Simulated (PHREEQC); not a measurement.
PHREEQC input (ion-association model, phreeqc.dat):

```
SOLUTION 1
  temp 25
  units mmol/kgw
  pH 7 charge
  P 7.8
  Na 15.6
  B 0.14
  F 0.56
END
```

Output (species under 1e-12 mol/kgw left out):

```
Initial solution 1.

-----------------------------Solution composition------------------------------

	Elements           Molality       Moles

	B                 1.400e-04   1.400e-04
	F                 5.600e-04   5.600e-04
	Na                1.560e-02   1.560e-02
	P                 7.800e-03   7.800e-03

----------------------------Description of solution----------------------------

                                       pH  =   8.115      Charge balance
                                       pe  =   4.000
    Specific Conductance (µS/cm,  25°C)  = 1346
                        Density (g/cm³)  =   0.99811
                               Volume (L)  =   1.00302
                        Activity of water  =   1.000
                 Ionic strength (mol/kgw)  =   2.258e-02
                       Mass of water (kg)  =   1.000e+00
                 Total alkalinity (eq/kg)  =   7.240e-03
                       Temperature (°C)  =  25.00
                  Electrical balance (eq)  =  -2.936e-18
 Percent error, 100*(Cat-|An|)/(Cat+|An|)  =  -0.00
                               Iterations  =   8
                                  Total H  = 1.110212e+02
                                  Total O  = 5.553784e+01

----------------------------Distribution of species----------------------------

                                               Log       Log       Log    mole V
   Species          Molality    Activity  Molality  Activity     Gamma  cm³/mol

   OH-             1.531e-06   1.317e-06    -5.815    -5.880    -0.065     -3.97
   H+              8.681e-09   7.682e-09    -8.061    -8.115    -0.053      0.00
   H2O             5.551e+01   9.996e-01     1.744    -0.000     0.000     18.07
B             1.400e-04
   H3BO3           1.288e-04   1.294e-04    -3.890    -3.888     0.002     39.23
   H2BO3-          1.121e-05   9.695e-06    -4.950    -5.013    -0.063     (0)
   BF(OH)3-        2.852e-08   2.466e-08    -7.545    -7.608    -0.063     (0)
   BF2(OH)2-       1.124e-11   9.718e-12   -10.949   -11.012    -0.063     (0)
F             5.600e-04
   F-              5.563e-04   4.786e-04    -3.255    -3.320    -0.065     -1.20
   NaF             3.676e-06   3.695e-06    -5.435    -5.432     0.002      7.26
   BF(OH)3-        2.852e-08   2.466e-08    -7.545    -7.608    -0.063     (0)
   HF              5.485e-09   5.514e-09    -8.261    -8.259     0.002     12.50
   HF2-            1.171e-11   1.012e-11   -10.931   -10.995    -0.063     22.17
   BF2(OH)2-       1.124e-11   9.718e-12   -10.949   -11.012    -0.063     (0)
Na            1.560e-02
   Na+             1.548e-02   1.342e-02    -1.810    -1.872    -0.062     -1.31
   NaHPO4-         1.213e-04   1.055e-04    -3.916    -3.977    -0.061     35.12
   NaF             3.676e-06   3.695e-06    -5.435    -5.432     0.002      7.26
P             7.800e-03
   HPO4-2          7.104e-03   4.033e-03    -2.148    -2.394    -0.246      7.16
   H2PO4-          5.736e-04   4.990e-04    -3.241    -3.302    -0.061     33.34
   NaHPO4-         1.213e-04   1.055e-04    -3.916    -3.977    -0.061     35.12
   PO4-3           8.917e-07   2.367e-07    -6.050    -6.626    -0.576    -22.25
   H3PO4           5.615e-10   5.644e-10    -9.251    -9.248     0.002     47.41

------------------------------Saturation indices-------------------------------

  Phase               SI** log IAP   log K(298 K,   1 atm)

  H2(g)           -24.28    -27.38   -3.10  H2
  H2O(g)           -1.50     -0.00    1.50  H2O
  O2(g)           -34.73    -37.62   -2.89  O2

**For a gas, SI = log10(fugacity). Fugacity = pressure * phi / 1 atm.
  For ideal gases, phi = 1.
```

This is a speciation only: nothing precipitates in the calculation. Complexes and solids missing from the database can't appear. Real BF4- forms and hydrolyses slowly; the run takes it at equilibrium. Rows of some solids may be left out of the saturation table. The pe isn't typed and stays at its default of 4, so the indices of metals, sulfur and redox gases mean little.
